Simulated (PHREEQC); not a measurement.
PHREEQC input (Pitzer model, pitzer.dat):

```
SOLUTION 1
  temp 25
  units mol/kgw
  pH 7 charge
  S(6) 0.3
  Na 0.6024
  B 0.0048
  Br 0.062
  K 0.062
END
```

Output:

```
Initial solution 1.

-----------------------------Solution composition------------------------------

	Elements           Molality       Moles

	B                 4.800e-03   4.800e-03
	Br                6.200e-02   6.200e-02
	K                 6.200e-02   6.200e-02
	Na                6.024e-01   6.024e-01
	S(6)              3.000e-01   3.000e-01

----------------------------Description of solution----------------------------

                                       pH  =   8.970      Charge balance
                                       pe  =   4.000
    Specific Conductance (µS/cm,  25°C)  = 44568
                        Density (g/cm³)  =   1.03916
                               Volume (L)  =   1.01080
                        Activity of water  =   0.986
                 Ionic strength (mol/kgw)  =   9.644e-01
                       Mass of water (kg)  =   1.000e+00
                 Total alkalinity (eq/kg)  =   2.400e-03
                       Temperature (°C)  =  25.00
                  Electrical balance (eq)  =  -2.070e-11
 Percent error, 100*(Cat-|An|)/(Cat+|An|)  =  -0.00
                               Iterations  =  13
                         Gamma iterations  =   4
                      Osmotic coefficient  =   0.73850
                         Density of water  =   0.99704
                                  Total H  = 1.110292e+02
                                  Total O  = 5.672301e+01

----------------------------Distribution of species----------------------------

                                                    MacInnes  MacInnes
                                MacInnes       Log       Log       Log    mole V
   Species          Molality    Activity  Molality  Activity     Gamma  cm³/mol

   OH-             1.561e-05   9.307e-06    -4.807    -5.031    -0.225     -2.16
   H+              2.131e-09   1.073e-09    -8.671    -8.970    -0.298      0.00
   H2O             5.551e+01   9.864e-01     1.744    -0.006     0.000     18.07
B             4.800e-03
   B(OH)3          2.414e-03   2.151e-03    -2.617    -2.667    -0.050     39.23
   B(OH)4-         2.384e-03   1.141e-03    -2.623    -2.943    -0.320     (0)
   B3O3(OH)4-      8.341e-07   2.829e-07    -6.079    -6.548    -0.470     (0)
   B4O5(OH)4-2     2.681e-08   1.425e-09    -7.572    -8.846    -1.275     (0)
Br            6.200e-02
   Br-             6.200e-02   3.799e-02    -1.208    -1.420    -0.213     25.44
K             6.200e-02
   K+              6.200e-02   3.271e-02    -1.208    -1.485    -0.278      9.82
Na            6.024e-01
   Na+             6.024e-01   3.358e-01    -0.220    -0.474    -0.254     -0.33
S(6)          3.000e-01
   SO4-2           3.000e-01   2.976e-02    -0.523    -1.526    -1.003     19.16
   HSO4-           5.123e-09   3.042e-09    -8.290    -8.517    -0.226     41.09

------------------------------Saturation indices-------------------------------

  Phase               SI** log IAP   log K(298 K,   1 atm)

  Arcanite         -2.62     -4.50   -1.88  K2SO4
  Borax            -6.17      6.29   12.46  Na2(B4O5(OH)4):8H2O
  Boric_acid,s     -2.64     -2.67   -0.03  B(OH)3
  Glaserite        -4.18     -7.98   -3.80  NaK3(SO4)2
  H2O(g)           -1.51     -0.01    1.50  H2O
  K2B4O7:4H2O      -9.60      4.31   13.91  K2B4O7:4H2O
  KB5O8:4H2O      -10.51     -5.83    4.67  KB5O8:4H2O
  Mirabilite       -1.29     -2.53   -1.24  Na2SO4:10H2O
  Misenite        -65.58    -76.38  -10.81  K8H6(SO4)7
  NaB5O8:5H2O     -10.72     -4.83    5.89  NaB5O8:5H2O
  NaBO2:4H2O       -3.76      5.81    9.57  NaBO2:4H2O
  Thenardite       -2.17     -2.47   -0.30  Na2SO4

**For a gas, SI = log10(fugacity). Fugacity = pressure * phi / 1 atm.
  For ideal gases, phi = 1.
```

No solid was allowed to form. Rows of some solids may be left out of the saturation table. The pe isn't typed and stays at its default of 4, so the indices of metals, sulfur and redox gases mean little.
